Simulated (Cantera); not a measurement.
What does this Cantera script print?

```python
import numpy as np
import cantera as ct

gas_names = """
    OH O H
""".split()
cond_names = """
    Mg(cr) Mg(L) MgO2H2(s)
""".split()


# ... load() reads the species with a 1 bar reference pressure and builds the phases ...
species = {s.name: s for s in load("nasa_gas.yaml", gas_names) + load("nasa_condensed.yaml", cond_names)}
# Each term lists the table entries of one substance; the one whose range holds T is used.
reactions = {
    '2 OH(g) + Mg = Mg(OH)2':
        [(-2, ['OH']), (-1, ['Mg(cr)', 'Mg(L)']), (1, ['MgO2H2(s)'])],
    'Mg(OH)2 = Mg + 2 O(g) + 2 H(g)':
        [(-1, ['MgO2H2(s)']), (1, ['Mg(cr)', 'Mg(L)']), (2, ['O']), (2, ['H'])],
}


def pick(names, T):
    return next(species[n] for n in names if species[n].thermo.min_temp <= T <= species[n].thermo.max_temp)


results = []
for label, terms in reactions.items():
    print(label)
    print("     T/K   dH/kJ  dS/(J/K)   dG/kJ   log10 K")
    for T in [300, 423, 498, 573, 648, 723, 798, 873, 948]:
        used = [(nu, pick(names, T)) for nu, names in terms]
        dH = sum(nu * s.thermo.h(T) for nu, s in used) / 1e6
        dS = sum(nu * s.thermo.s(T) for nu, s in used) / 1e3
        dG = dH - T * dS / 1e3
        logK = -dG * 1e6 / (ct.gas_constant * T * np.log(10))
        results.append((label, T, dH, dS, dG, logK, [s.name for _, s in used]))
        print(f"{T:8g} {dH:8.1f} {dS:8.1f} {dG:8.1f} {logK:8.2f}")
```

Output:

```
2 OH(g) + Mg = Mg(OH)2
     T/K   dH/kJ  dS/(J/K)   dG/kJ   log10 K
     300  -1003.4   -336.8   -902.3   157.11
     423  -1003.2   -336.5   -860.9   106.31
     498  -1002.4   -334.7   -835.7    87.66
     573  -1001.2   -332.5   -810.7    73.90
     648   -999.9   -330.4   -785.8    63.34
     723   -998.5   -328.3   -761.1    54.99
     798   -997.0   -326.4   -736.6    48.21
     873   -995.5   -324.6   -712.2    42.61
     948  -1002.4   -332.0   -687.7    37.89
Mg(OH)2 = Mg + 2 O(g) + 2 H(g)
     T/K   dH/kJ  dS/(J/K)   dG/kJ   log10 K
     300   1859.1    521.1   1702.8  -296.47
     423   1862.0    529.4   1638.1  -202.28
     498   1863.1    531.8   1598.3  -167.64
     573   1863.8    533.2   1558.3  -142.06
     648   1864.4    534.0   1518.3  -122.39
     723   1864.8    534.6   1478.2  -106.80
     798   1865.1    535.1   1438.1   -94.13
     873   1865.3    535.3   1398.0   -83.64
     948   1874.0    544.7   1357.6   -74.80
```

Cantera with NASA thermochemical tables; ideal gases at 1 bar, condensed phases pure. Condensed species are held in their standard states even where they would react or evaporate.
